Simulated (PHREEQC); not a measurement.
Synthetic water in mmol/kgw, 25 °C, pH 5.87, pe 11.1: Na 0.00651; K 0.00104; Ca 0.0221; Mg 0.00273; Cl 0.0182; S(6) 0.0147; Alkalinity (meq/kgw) 0.0116; N(5) 0.0003; Ba 0.00102; Si 0.00102.

Valence states are taken as typed.

Computed with PHREEQC (ion-association model, phreeqc.dat).

Task: Give the saturation index SI = log(IAP/K) of Gypsum (CaSO4:2H2O), Chalcedony (SiO2), before anything precipitates. Which could form?

Result: Gypsum -4.95; Chalcedony -2.44. All of them are undersaturated. (pH 5.87.)

A positive SI says that a solid can form, not how fast.
